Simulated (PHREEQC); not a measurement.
PHREEQC input (ion-association model, phreeqc.dat):

```
SOLUTION 1
  temp 25
  units mmol/kgw
  pH 7 charge
  S(6) 7.9
  Na 7.9
  N(-3) 0.043
END
```

Output:

```
Initial solution 1.

-----------------------------Solution composition------------------------------

	Elements           Molality       Moles

	N(-3)             4.300e-05   4.300e-05
	Na                7.900e-03   7.900e-03
	S(6)              7.900e-03   7.900e-03

----------------------------Description of solution----------------------------

                                       pH  =   2.281      Charge balance
                                       pe  =   4.000
    Specific Conductance (µS/cm,  25°C)  = 3089
                        Density (g/cm³)  =   0.99783
                               Volume (L)  =   1.00312
                        Activity of water  =   1.000
                 Ionic strength (mol/kgw)  =   1.948e-02
                       Mass of water (kg)  =   1.000e+00
                 Total alkalinity (eq/kg)  =  -7.857e-03
                       Temperature (°C)  =  25.00
                  Electrical balance (eq)  =   1.066e-11
 Percent error, 100*(Cat-|An|)/(Cat+|An|)  =   0.00
                               Iterations  =   9
                                  Total H  = 1.110205e+02
                                  Total O  = 5.553782e+01

----------------------------Distribution of species----------------------------

                                               Log       Log       Log    mole V
   Species          Molality    Activity  Molality  Activity     Gamma  cm³/mol

   H+              5.879e-03   5.235e-03    -2.231    -2.281    -0.050      0.00
   OH-             2.226e-12   1.933e-12   -11.652   -11.714    -0.061     -3.99
   H2O             5.551e+01   9.996e-01     1.744    -0.000     0.000     18.07
H(0)          3.862e-16
   H2              1.931e-16   1.940e-16   -15.714   -15.712     0.002     28.61
N(-3)         4.300e-05
   NH4+            4.122e-05   3.558e-05    -4.385    -4.449    -0.064     18.05
   NH4SO4-         1.782e-06   1.554e-06    -5.749    -5.809    -0.059     37.76
   NH3             3.856e-12   3.874e-12   -11.414   -11.412     0.002     24.42
Na            7.900e-03
   Na+             7.768e-03   6.792e-03    -2.110    -2.168    -0.058     -1.32
   NaSO4-          1.316e-04   1.154e-04    -3.881    -3.938    -0.057     14.68
   NaOH            1.307e-24   1.313e-24   -23.884   -23.882     0.002     (0)
O(0)          0.000e+00
   O2              0.000e+00   0.000e+00   -60.958   -60.956     0.002     30.40
S(6)          7.900e-03
   SO4-2           5.788e-03   3.390e-03    -2.237    -2.470    -0.232     14.92
   HSO4-           1.978e-03   1.725e-03    -2.704    -2.763    -0.059     40.38
   NaSO4-          1.316e-04   1.154e-04    -3.881    -3.938    -0.057     14.68
   NH4SO4-         1.782e-06   1.554e-06    -5.749    -5.809    -0.059     37.76

------------------------------Saturation indices-------------------------------

  Phase               SI** log IAP   log K(298 K,   1 atm)

  H2(g)           -12.61    -15.71   -3.10  H2
  H2O(g)           -1.50     -0.00    1.50  H2O
  NH3(g)          -13.21    -11.41    1.80  NH3
  O2(g)           -58.06    -60.96   -2.89  O2

**For a gas, SI = log10(fugacity). Fugacity = pressure * phi / 1 atm.
  For ideal gases, phi = 1.
```

This is a speciation only: nothing precipitates in the calculation. Species that the database lacks are ignored. Rows of some solids may be left out of the saturation table. The pe isn't typed and stays at its default of 4, so the indices of metals, sulfur and redox gases mean little.
